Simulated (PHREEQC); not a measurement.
PHREEQC input (ion-association model, phreeqc.dat):

```
SOLUTION 1
  temp 86
  units mmol/kgw
  pH 7 charge
  S(6) 35.3
  Cu(2) 1.7
  Mg 26
END
```

Output (species under 1e-12 mol/kgw left out):

```
Initial solution 1.

-----------------------------Solution composition------------------------------

	Elements           Molality       Moles

	Cu(2)             1.700e-03   1.700e-03
	Mg                2.600e-02   2.600e-02
	S(6)              3.530e-02   3.530e-02

----------------------------Description of solution----------------------------

                                       pH  =   2.362      Charge balance
                                       pe  =   4.000
    Specific Conductance (µS/cm,  86°C)  = 10755
                        Density (g/cm³)  =   0.97159
                               Volume (L)  =   1.03350
                        Activity of water  =   0.999
                 Ionic strength (mol/kgw)  =   4.944e-02
                       Mass of water (kg)  =   1.000e+00
                 Total alkalinity (eq/kg)  =  -1.520e-02
                       Temperature (°C)  =  86.00
                  Electrical balance (eq)  =  -5.204e-17
 Percent error, 100*(Cat-|An|)/(Cat+|An|)  =  -0.00
                               Iterations  =   9
                                  Total H  = 1.110276e+02
                                  Total O  = 5.564742e+01

----------------------------Distribution of species----------------------------

                                               Log       Log       Log    mole V
   Species          Molality    Activity  Molality  Activity     Gamma  cm³/mol

   H+              5.187e-03   4.347e-03    -2.285    -2.362    -0.077      0.00
   OH-             9.708e-11   7.678e-11   -10.013   -10.115    -0.102     -4.59
   H2O             5.551e+01   9.991e-01     1.744    -0.000     0.000     18.61
Cu(2)         1.700e-03
   Cu+2            1.139e-03   5.033e-04    -2.943    -3.298    -0.355    -27.82
   CuSO4           5.609e-04   5.673e-04    -3.251    -3.246     0.005     17.14
   CuOH+           1.453e-09   1.157e-09    -8.838    -8.937    -0.099     (0)
   Cu2(OH)2+2      2.180e-10   8.936e-11    -9.662   -10.049    -0.387     (0)
Mg            2.600e-02
   MgSO4           1.547e-02   1.565e-02    -1.810    -1.805     0.005      7.07
   Mg+2            1.053e-02   4.656e-03    -1.978    -2.332    -0.354    -23.58
   MgOH+           4.590e-10   3.761e-10    -9.338    -9.425    -0.086     (0)
S(6)          3.530e-02
   MgSO4           1.547e-02   1.565e-02    -1.810    -1.805     0.005      7.07
   HSO4-           1.001e-02   8.012e-03    -1.999    -2.096    -0.097     41.47
   SO4-2           9.252e-03   3.891e-03    -2.034    -2.410    -0.376     15.73
   CuSO4           5.609e-04   5.673e-04    -3.251    -3.246     0.005     17.14

------------------------------Saturation indices-------------------------------

  Phase               SI** log IAP   log K(359 K,   1 atm)

  H2(g)           -12.97    -16.09   -3.12  H2
  H2O(g)           -0.23     -0.00    0.23  H2O
  O2(g)           -40.74    -43.85   -3.11  O2

**For a gas, SI = log10(fugacity). Fugacity = pressure * phi / 1 atm.
  For ideal gases, phi = 1.
```

This is a speciation only: nothing precipitates in the calculation. Constants without temperature data keep their 25 °C values here. Rows of some solids may be left out of the saturation table. The pe isn't typed and stays at its default of 4, so the indices of metals, sulfur and redox gases mean little. Solids whose constants lack an enthalpy keep their 25 °C log K in the table.
